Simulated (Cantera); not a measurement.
Cantera run:

```python
import numpy as np
import cantera as ct

gas_names = """
    C CF CF2 CF3 CF4 CH CHF3 CH2 CH2F2 CH3 CH3F CH4 C2 C2F2 C2F4 C2H C2HF C2H2,acetylene C2H2,vinylidene
    C2H3,vinyl C2H4 C2H5 C2H6 C3 C3H3,propargyl C3H4,allene C3H4,propyne C3H4,cyclo- C3H5,allyl
    C3H6,propylene C3H6,cyclo- C3H7,n-propyl C3H7,i-propyl C3H8 C4 C4H2 C4H4,1,3-cyclo- C4H6,butadiene
    C4H6,2-butyne C4H6,cyclo- C4H8,1-butene C4H8,cis2-buten C4H8,tr2-butene C4H8,isobutene C4H8,cyclo-
    C4H9,n-butyl C4H9,i-butyl C4H9,s-butyl C4H9,t-butyl C4H10,isobutane C4H10,n-butane C5 C5H6,1,3cyclo-
    C5H8,cyclo- C5H10,1-pentene C5H10,cyclo- C5H11,pentyl C5H11,t-pentyl C5H12,n-pentane C5H12,i-pentane
    CH3C(CH3)2CH3 C6H2 C6H5,phenyl C6H6 C6H10,cyclo- C6H12,1-hexene C6H12,cyclo- C6H13,n-hexyl
    C7H7,benzyl C7H8 C7H14,1-heptene C7H15,n-heptyl C7H16,n-heptane C8H8,styrene C8H10,ethylbenz
    C8H16,1-octene C8H17,n-octyl C8H18,isooctane C8H18,n-octane C9H19,n-nonyl C10H8,naphthale
    C10H21,n-decyl C12H9,o-bipheny C12H10,bipheny F F2 H HF H2 H2F2 H3F3 H4F4 H5F5 H6F6 H7F7
""".split()
cond_names = """
    C(gr) C6H6(L) C7H8(L) C8H18(L),n-octa
""".split()


def load(file, names, dense=False):
    # The tables refer to 1 bar. Condensed volumes are neglected.
    table = {s.name: s for s in ct.Species.list_from_file(file)}
    out = []
    for n in names:
        d = dict(table[n].input_data)
        d["thermo"] = dict(d["thermo"], **{"reference-pressure": 1e5})
        if dense:
            d["equation-of-state"] = {"model": "constant-volume", "density": "1e6 g/cm^3"}
        out.append(ct.Species.from_dict(d))
    return out


gas = ct.Solution(thermo="ideal-gas", species=load("nasa_gas.yaml", gas_names))
cond = {s.name: ct.Solution(thermo="fixed-stoichiometry", species=[s], name=s.name)
        for s in load("nasa_condensed.yaml", cond_names, dense=True)}
atoms = {
    'CHF3': {'C': 1, 'H': 1, 'F': 3},
    'H2': {'H': 2},
}
top_T = {'C(gr)': 4500}  # K; cautious upper limits of use, not melting points


def equilibrate(T, P, feed):
    n = {}
    for name, mol in feed.items():
        for a, k in atoms[name].items():
            n[a] = n.get(a, 0.0) + k * mol
    gas.TPX = T, P, n
    mass = sum(n.values()) * gas.mean_molecular_weight
    gas.equilibrate("TP")
    valid = [c for c in cond.values() if c.min_temp <= T <= top_T.get(c.name, c.max_temp)]
    mix = ct.Mixture([(gas, mass / gas.mean_molecular_weight)] + [(c, 0.0) for c in valid])
    mix.T, mix.P = T, P
    mix.equilibrate("TP", solver="vcs", rtol=1e-11, max_steps=5000)
    return mix


results = []
feed = {'CHF3': 1, 'H2': 0.095}  # mol
P = 6.9  # Pa
for T in [3023, 3098, 3173, 3248, 3323, 3398, 3473]:
    mix = equilibrate(T, P, feed)
    results.append((T, P, feed, dict(zip(mix.species_names, mix.species_moles))))
    x = sorted(zip(gas.X, gas.species_names), reverse=True)
    print(f"T = {T:g} K  P = {P:g} Pa  gas = {mix.phase_moles(0):.4g} mol")
    print("   x: " + "  ".join(f"{s} {v:.3e}" for v, s in x if v > 0.001))
    print("   condensed (mol): " + ("  ".join(f"{mix.phase(i).name} {mix.phase_moles(i):.4g}"
          for i in range(1, mix.n_phases) if mix.phase_moles(i) > 1e-12) or "none"))
```

Output:

```
T = 3023 K  P = 6.9 Pa  gas = 4.72 mol
   x: F 5.807e-01  H 2.070e-01  C 1.291e-01  HF 4.483e-02  C3 1.633e-02  C2 1.178e-02  CF 9.967e-03
   condensed (mol): none
T = 3098 K  P = 6.9 Pa  gas = 4.904 mol
   x: F 5.785e-01  H 2.162e-01  C 1.548e-01  HF 2.628e-02  C2 9.396e-03  C3 7.753e-03  CF 6.962e-03
   condensed (mol): none
T = 3173 K  P = 6.9 Pa  gas = 5.024 mol
   x: F 5.770e-01  H 2.212e-01  C 1.719e-01  HF 1.552e-02  C2 6.606e-03  CF 4.623e-03  C3 3.104e-03
   condensed (mol): none
T = 3248 K  P = 6.9 Pa  gas = 5.094 mol
   x: F 5.767e-01  H 2.242e-01  C 1.813e-01  HF 9.329e-03  C2 4.304e-03  CF 2.992e-03  C3 1.129e-03
   condensed (mol): none
T = 3323 K  P = 6.9 Pa  gas = 5.133 mol
   x: F 5.769e-01  H 2.261e-01  C 1.863e-01  HF 5.715e-03  C2 2.724e-03  CF 1.929e-03
   condensed (mol): none
T = 3398 K  P = 6.9 Pa  gas = 5.155 mol
   x: F 5.772e-01  H 2.273e-01  C 1.889e-01  HF 3.567e-03  C2 1.718e-03  CF 1.253e-03
   condensed (mol): none
T = 3473 K  P = 6.9 Pa  gas = 5.168 mol
   x: F 5.774e-01  H 2.280e-01  C 1.903e-01  HF 2.267e-03  C2 1.093e-03
   condensed (mol): none
```

Equilibrium computed with Cantera from the NASA thermochemical tables; the gas is ideal and each condensed phase is pure.
